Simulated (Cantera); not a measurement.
Thermodynamics of silicon oxide and oxynitride deposition, feed SiH₄ + NO

Feed: 1 mol SiH₄, a varied amount of NO, equilibrated at 0.0133 bar.

Cantera equilibrium calculation (NASA polynomials, part measured and part estimated; ideal gas, pure solids and liquids). Candidate condensed phases: H₂O, Si, SiO₂, Si₂N₂O, Si₃N₄; 35 gas species. Mutual solubility and eutectic melting of coexisting phases are not modelled. The tables hold silica as quartz up to 1696 K and as liquid above; real silica turns to tridymite and cristobalite and melts near 1996 K. Equilibrium is a limit: real reactors are often held back by kinetics, nucleation or transport.

Stable condensed phases:

```
T in °C \ n(NO) in mol
         0.78  1.8  2.9  3.9    5    6  7.1
   1850     A    B    B    B    B    B    B
   1750     A    B    B    B    B    B    B
   1650     A    B    B    B    B    B    B
   1550     A    B    B    B    B    B    B
   1450     C    B    B    B    B    B    B
   1350     D    D    B    B    B    B    B
   1250     D    D    B    B    B    B    B
   1150     E    D    B    B    B    B    B
   1050     E    D    B    B    B    B    B
    950     E    D    B    B    B    B    B
    850     E    D    B    B    B    B    B
    750     E    D    B    B    B    B    B
```

A: Si; B: SiO₂; C: Si₂N₂O; D: SiO₂ + Si₂N₂O; E: Si + SiO₂ + Si₂N₂O.
